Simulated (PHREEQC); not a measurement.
A made-up water analysis in mg/L, 25 °C, pH 7.02, pe 9.4: Na 98.8; K 29; Ca 594; Mg 101; Cl 1100; S(6) as SO4 402; Alkalinity as HCO3 320; Ba 2.75; Br 36.6; Cu(2) 9.75; Sr 46.4; Li 4.58; B 2.34.

Valence states are taken as typed.

All values are PHREEQC results (ion-association model, wateq4f.dat), not measurements.

Q: The ionic strength comes out as 0.0609 mol/kgw. What activity coefficients do Ba+2, CuOH+, Li+, LiSO4-, SrHCO3+ get?

A: Ba+2 0.44, CuOH+ 0.80, Li+ 0.82, LiSO4- 0.81, SrHCO3+ 0.82.

Precipitation was switched off in this run. The solution is supersaturated, for example in Malachite, Barite, so a real one may precipitate; this is no full list. The database's constant for dissolved Cu(OH)2 is higher than later reviews accept.
